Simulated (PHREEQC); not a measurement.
Dissolve 0.19 mmol/kgw Ag2SO4, 120 mmol/kgw NaNO3 and 1.1 mmol/kgw Cu(NO3)2 at 25 °C. Closed to the air; pH follows from the charge balance.

Equilibrium calculation in PHREEQC: ion-association model, wateq4f.dat.

Task: Give the saturation index SI = log(IAP/K) of Cu2(OH)3NO3 (Cu2(OH)3NO3), Tenorite (CuO), before anything precipitates. Which could form?

Result: Cu2(OH)3NO3 -0.88; Tenorite -0.22. All of them are undersaturated. (pH 5.39.)

A positive SI says that a solid can form, not how fast.
